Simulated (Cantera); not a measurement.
A freely propagating, adiabatic, planar premixed flame of 5.77 % C2H4, 17.5 % O2, 76.7 % N2, equivalence ratio 0.99, unburnt at 550 K and 0.987 atm; mixture-averaged transport, grid criteria slope 0.08 and curve 0.16, no radiation.

Cantera simulation using GRI-Mech 3.0 (53 species, 325 reactions); the numbers are that mechanism's predictions, not measurements. GRI-Mech 3.0 was tuned for natural gas; its chemistry of ethylene as a main component is partial and can be far from experiment. Burning velocities carry a grid error of a few per cent, more on coarse grids.

**Question.** Predict: laminar burning velocity; thermal thickness; peak x(C2H); peak x(OH); peak x(CH2).

**Answer.** 
```
Item                         Value
------------------------  --------
laminar burning velocity  185 cm/s
thermal thickness         0.273 mm
peak x(C2H)                3.68e-6
peak x(OH)                 0.00898
peak x(CH2)                6.65e-5
```
